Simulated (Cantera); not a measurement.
A perfectly stirred reactor is fed with C2H6 : O2 : N2 = 1 : 4.02 : 17.3 (molar parts), at 0.898 atm; it is adiabatic with a 400 K inlet, and is followed from long to short residence time, starting on the burning branch (τ in s: 0.19, 0.052, 0.014, 0.0037, 0.00097, 0.00026, 6.9e-05, 1.8e-05, 4.8e-06).

Model: GRI-Mech 3.0 (53 species, 325 reactions), integrated in Cantera.

Task: What does this change do: inlet temperature 400 to 575 K?

Result: 
```tsv
quantity	before	after
blow-out, bracketed by the residence times tried	burning at 0.260 ms, out at 69.0 µs	burning at 0.260 ms, out at 69.0 µs
x(C2H6) at τ = 0.190 s	2.55e-7	1.41e-7
x(O2) at τ = 0.190 s	0.0233	0.0235
x(OH) at τ = 0.190 s	0.00251	0.00350
x(CO2) at τ = 0.190 s	0.0850	0.0833
x(CO) at τ = 0.190 s	0.00246	0.00397
x(C2H6) at τ = 0.970 ms	2.11e-5	1.52e-5
x(O2) at τ = 0.970 ms	0.0320	0.0326
x(OH) at τ = 0.970 ms	0.00599	0.00738
x(CO2) at τ = 0.970 ms	0.0688	0.0668
x(CO) at τ = 0.970 ms	0.0171	0.0190
```

Task: What does this change do: inlet temperature 400 to 675 K?

Result: 
| quantity | before | after |
|---|---|---|
| blow-out, bracketed by the residence times tried | burning at 0.260 ms, out at 69.0 µs | burning at 69.0 µs, out at 18.0 µs |
| x(C2H6) at τ = 0.190 s | 2.55e-7 | 1.03e-7 |
| x(O2) at τ = 0.190 s | 0.0233 | 0.0236 |
| x(OH) at τ = 0.190 s | 0.00251 | 0.00426 |
| x(CO2) at τ = 0.190 s | 0.0850 | 0.0819 |
| x(CO) at τ = 0.190 s | 0.00246 | 0.00533 |
| x(C2H6) at τ = 0.970 ms | 2.11e-5 | 1.27e-5 |
| x(O2) at τ = 0.970 ms | 0.0320 | 0.0329 |
| x(OH) at τ = 0.970 ms | 0.00599 | 0.00824 |
| x(CO2) at τ = 0.970 ms | 0.0688 | 0.0655 |
| x(CO) at τ = 0.970 ms | 0.0171 | 0.0202 |

Task: What does this change do: pressure from 0.898 atm to 5.63 atm?

Result: 
```tsv
quantity	before	after
blow-out, bracketed by the residence times tried	burning at 0.260 ms, out at 69.0 µs	burning at 69.0 µs, out at 18.0 µs
x(C2H6) at τ = 0.190 s	2.55e-7	8.04e-8
x(O2) at τ = 0.190 s	0.0233	0.0225
x(OH) at τ = 0.190 s	0.00251	0.00137
x(CO2) at τ = 0.190 s	0.0850	0.0868
x(CO) at τ = 0.190 s	0.00246	0.000744
x(C2H6) at τ = 0.970 ms	2.11e-5	8.42e-6
x(O2) at τ = 0.970 ms	0.0320	0.0256
x(OH) at τ = 0.970 ms	0.00599	0.00321
x(CO2) at τ = 0.970 ms	0.0688	0.0811
x(CO) at τ = 0.970 ms	0.0171	0.00598
```
